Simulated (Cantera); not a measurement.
A perfectly stirred reactor is fed with 3.31 % C2H6, 20.3 % O2, 76.4 % N2, equivalence ratio 0.57, at 195 Torr; it is adiabatic with a 750 K inlet, and is followed from long to short residence time, starting on the burning branch (τ in s: 0.32, 0.11, 0.035, 0.011, 0.0038, 0.0012, 0.00041, 0.00013, 4.4e-05, 1.5e-05).

Detailed kinetics in Cantera: GRI-Mech 3.0 (53 species, 325 reactions).

Question: Predict: blow-out, bracketed by the residence times tried; x(C2H6) at τ = 0.320 s; x(O2) at τ = 0.320 s; x(CH4) at τ = 0.320 s; x(CH3) at τ = 0.320 s; x(C2H) at τ = 0.320 s; x(C2H6) at τ = 1.20 ms; x(O2) at τ = 1.20 ms; x(CH4) at τ = 1.20 ms; x(CH3) at τ = 1.20 ms; x(C2H) at τ = 1.20 ms.

Answer: 
- blow-out, bracketed by the residence times tried = burning at 0.410 ms, out at 0.130 ms
- x(C2H6) at τ = 0.320 s = 3.49e-7
- x(O2) at τ = 0.320 s = 0.0852
- x(CH4) at τ = 0.320 s = 5.97e-8
- x(CH3) at τ = 0.320 s = 4.17e-7
- x(C2H) at τ = 0.320 s = 1.32e-9
- x(C2H6) at τ = 1.20 ms = 3.16e-5
- x(O2) at τ = 1.20 ms = 0.0893
- x(CH4) at τ = 1.20 ms = 1.88e-6
- x(CH3) at τ = 1.20 ms = 2.36e-5
- x(C2H) at τ = 1.20 ms = 6.71e-9
